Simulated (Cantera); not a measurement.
Cantera with NASA thermochemical tables; ideal gases at 1 bar, condensed phases pure. Values are per mole of reaction as written; species without (g) are pure solids or liquids, kept so even where they would boil at 1 bar.

**Question.** Between 1175 and 2175 K, where is each reaction favourable under standard conditions?
- 2 LiOH → 2 Li(g) + H2O2(g)

**Answer.** 
- 2 LiOH → 2 Li(g) + H2O2(g): ΔG° is 703 kJ at 1175 K and 417 kJ at 2175 K; it stays positive (K < 1). ΔH° is 1002 kJ and ΔS° 269 J/K at 2175 K.
